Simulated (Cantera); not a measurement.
A closed system holds: 1 mol CH2F2, a varied amount of F2, equilibrated at 3300 K and 750 Torr.

Points: n(F2) (mol) = 0.069, 0.18, 0.29, 0.4, 0.51, 0.63, 0.74, 0.85, 0.96.

Cantera's Mixture.equilibrate('TP', solver="vcs", rtol=1e-11, max_steps=5000) on the NASA tables stopped like this:

```
01  F 1.724e-01  CF2 4.666e-02  CF 3.496e-02  H 5.751e-03  C3 5.646e-03  C 6.770e-04  C2 6.085e-04  CF3 3.196e-04  H2 2.479e-04  C5 2.359e-04  C2H 1.995e-04  C2HF 1.301e-04  C2F2 5.684e-05  CF4 4.696e-05  C4 4.179e-05  C2H2,acetylene 3.395e-05
   condensed (mol): C(gr) 0.721
T = 3300 K  P = 100000 Pa  n(F2) = 0.51 mol  gas = 2.877 mol
   x: HF 6.897e-01  F 1.966e-01  CF2 6.070e-02  CF 3.988e-02  C3 5.646e-03  H 4.751e-03  C 6.770e-04  C2 6.085e-04  CF3 4.742e-04  C5 2.359e-04  H2 1.692e-04  C2H 1.648e-04  C2HF 1.225e-04  CF4 7.947e-05  C2F2 7.394e-05  C4 4.179e-05  C2H2,acetylene 2.317e-05
   condensed (mol): C(gr) 0.6487
ERROR: FAILURE its = 5001!

*******************************************************************************
CanteraError thrown by MultiPhase::equilibrate:
VCS solver failed. Return code: -1
*******************************************************************************
```

### Question
What got this run through?

### Answer
This is not unique; one that fits is The failure is numerical, not chemical. The same input converged with solver="gibbs", rtol=1e-10, max_steps=50000, and the result passed a check of the equilibrium conditions:
```
T = 3300 K  P = 100000 Pa  n(F2) = 0.069 mol  gas = 2.19 mol
   x: HF 8.874e-01  F 6.335e-02  H 1.898e-02  CF 1.285e-02  CF2 6.299e-03  C3 5.646e-03  H2 2.699e-03  C 6.770e-04  C2H 6.582e-04  C2 6.085e-04  C2H2,acetylene 3.697e-04  C5 2.359e-04  C2HF 1.577e-04  C4 4.179e-05  C4H2 2.113e-05  CF3 1.585e-05  CH 1.009e-05
   condensed (mol): C(gr) 0.9084
T = 3300 K  P = 100000 Pa  n(F2) = 0.18 mol  gas = 2.362 mol
   x: HF 8.338e-01  F 1.072e-01  CF 2.173e-02  CF2 1.802e-02  H 1.054e-02  C3 5.646e-03  H2 8.327e-04  C 6.770e-04  C2 6.085e-04  C2H 3.656e-04  C5 2.359e-04  C2HF 1.481e-04  C2H2,acetylene 1.141e-04  CF3 7.672e-05  C4 4.179e-05  C2F2 2.196e-05
   condensed (mol): C(gr) 0.8551
T = 3300 K  P = 100000 Pa  n(F2) = 0.29 mol  gas = 2.536 mol
   x: HF 7.799e-01  F 1.432e-01  CF2 3.218e-02  CF 2.903e-02  H 7.380e-03  C3 5.646e-03  C 6.770e-04  C2 6.085e-04  H2 4.081e-04  C2H 2.560e-04  C5 2.359e-04  CF3 1.830e-04  C2HF 1.386e-04  C2H2,acetylene 5.590e-05  C4 4.179e-05  C2F2 3.920e-05  CF4 2.233e-05
   condensed (mol): C(gr) 0.7905
T = 3300 K  P = 100000 Pa  n(F2) = 0.4 mol  gas = 2.708 mol
   x: HF 7.320e-01  F 1.724e-01  CF2 4.666e-02  CF 3.496e-02  H 5.751e-03  C3 5.646e-03  C 6.770e-04  C2 6.085e-04  CF3 3.196e-04  H2 2.479e-04  C5 2.359e-04  C2H 1.995e-04  C2HF 1.301e-04  C2F2 5.684e-05  CF4 4.696e-05  C4 4.179e-05  C2H2,acetylene 3.395e-05
   condensed (mol): C(gr) 0.721
T = 3300 K  P = 100000 Pa  n(F2) = 0.51 mol  gas = 2.877 mol
   x: HF 6.897e-01  F 1.966e-01  CF2 6.070e-02  CF 3.988e-02  C3 5.646e-03  H 4.751e-03  C 6.770e-04  C2 6.085e-04  CF3 4.742e-04  C5 2.359e-04  H2 1.692e-04  C2H 1.648e-04  C2HF 1.225e-04  CF4 7.947e-05  C2F2 7.394e-05  C4 4.179e-05  C2H2,acetylene 2.317e-05
   condensed (mol): C(gr) 0.6487
T = 3300 K  P = 100000 Pa  n(F2) = 0.63 mol  gas = 3.06 mol
   x: HF 6.491e-01  F 2.188e-01  CF2 7.518e-02  CF 4.438e-02  C3 5.646e-03  H 4.018e-03  C 6.770e-04  CF3 6.536e-04  C2 6.085e-04  C5 2.359e-04  C2H 1.394e-04  CF4 1.219e-04  H2 1.210e-04  C2HF 1.153e-04  C2F2 9.158e-05  C4 4.179e-05  C2H2,acetylene 1.657e-05
   condensed (mol): C(gr) 0.5678
T = 3300 K  P = 100000 Pa  n(F2) = 0.74 mol  gas = 3.226 mol
   x: HF 6.161e-01  F 2.362e-01  CF2 8.761e-02  CF 4.791e-02  C3 5.646e-03  H 3.533e-03  CF3 8.221e-04  C 6.770e-04  C2 6.085e-04  C5 2.359e-04  CF4 1.655e-04  C2H 1.225e-04  C2HF 1.095e-04  C2F2 1.067e-04  H2 9.353e-05  C4 4.179e-05  C2H2,acetylene 1.281e-05
   condensed (mol): C(gr) 0.4923
T = 3300 K  P = 100000 Pa  n(F2) = 0.85 mol  gas = 3.39 mol
   x: HF 5.864e-01  F 2.514e-01  CF2 9.922e-02  CF 5.098e-02  C3 5.646e-03  H 3.160e-03  CF3 9.909e-04  C 6.770e-04  C2 6.085e-04  C5 2.359e-04  CF4 2.123e-04  C2F2 1.209e-04  C2H 1.096e-04  C2HF 1.042e-04  H2 7.482e-05  C4 4.179e-05  C2H2,acetylene 1.025e-05
   condensed (mol): C(gr) 0.416
T = 3300 K  P = 100000 Pa  n(F2) = 0.96 mol  gas = 3.554 mol
   x: HF 5.596e-01  F 2.648e-01  CF2 1.101e-01  CF 5.369e-02  C3 5.646e-03  H 2.863e-03  CF3 1.158e-03  C 6.770e-04  C2 6.085e-04  CF4 2.612e-04  C5 2.359e-04  C2F2 1.341e-04  C2HF 9.943e-05  C2H 9.930e-05  H2 6.143e-05  C4 4.179e-05
   condensed (mol): C(gr) 0.3389
```

The gas is ideal and each condensed phase is pure. Gases not in the tables: C2F6 and larger saturated fluorocarbons.
